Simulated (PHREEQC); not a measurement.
Consider water at 20 °C with 33 mmol/kgw KHCO3, 1.1 mmol/kgw KI and 3.1 mmol/kgw LiCl. Closed to the air; pH follows from the charge balance.

All values are PHREEQC results (ion-association model, wateq4f.dat), not measurements.

The pH is 8.23 and the ionic strength is 0.0376 mol/kgw. The total alkalinity is 33.0 meq/kg.

```tsv
species	molality	activity	log γ
K+	0.0341	0.0284	-0.080
HCO3-	0.0322	0.0272	-0.073
Cl-	0.00310	0.00258	-0.080
Li+	0.00310	0.00263	-0.071
I-	0.00110	0.000923	-0.076
CO2	0.000383	0.000387	0.004
CO3-2	0.000382	0.000195	-0.292
OH-	1.39e-6	1.15e-6	-0.080
H+	6.79e-9	5.88e-9	-0.062
```

No solid was allowed to form. Complexes and solids missing from the database can't appear.
